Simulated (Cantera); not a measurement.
# Stirred combustor or abatement burner

A perfectly stirred reactor is fed with C₂H₆ : O₂ : N₂ = 1 : 2.5 : 12.2 (molar parts), at 0.444 atm; it is adiabatic with a 625 K inlet, and is followed from long to short residence time, starting on the burning branch (τ in s: 0.37, 0.14, 0.052, 0.02, 0.0074, 0.0028, 0.0011, 0.0004, 0.00015, 5.7e-05, 2.1e-05, 8.1e-06).

Cantera simulation using GRI-Mech 3.0 (53 species, 325 reactions); the numbers are that mechanism's predictions, not measurements.

```csv
τ (s),T (K),x C₂H₆,x O₂,x C₂H₂,x H,x H₂O,x HO₂,x C₂H
0.37,2026,3.41e-7,6.18e-5,1.21e-5,0.00235,0.129,1.25e-8,1.32e-8
0.14,2018,7.58e-7,0.000117,1.75e-5,0.00323,0.128,2.39e-8,2.55e-8
0.052,2008,1.72e-6,0.000220,2.63e-5,0.00427,0.127,4.34e-8,4.91e-8
0.020,1997,3.91e-6,0.000396,4.28e-5,0.00527,0.127,7.49e-8,9.52e-8
0.0074,1986,9.65e-6,0.000753,8.19e-5,0.00608,0.126,1.38e-7,2.04e-7
0.0028,1972,2.48e-5,0.00154,0.000176,0.00650,0.126,3.02e-7,4.54e-7
0.0011,1947,6.66e-5,0.00344,0.000387,0.00647,0.125,8.77e-7,9.44e-7
0.00040,1863,0.000265,0.0107,0.00101,0.00518,0.123,5.62e-6,1.59e-6
0.00015,625,0.0637,0.159,<1e-12,<1e-12,<1e-12,<1e-12,<1e-12
5.7e-5,625,0.0637,0.159,<1e-12,<1e-12,<1e-12,<1e-12,<1e-12
2.1e-5,625,0.0637,0.159,<1e-12,<1e-12,<1e-12,<1e-12,<1e-12
8.1e-6,625,0.0637,0.159,<1e-12,<1e-12,<1e-12,<1e-12,<1e-12
```
x: mole fraction; the columns are a selection and need not sum to one.
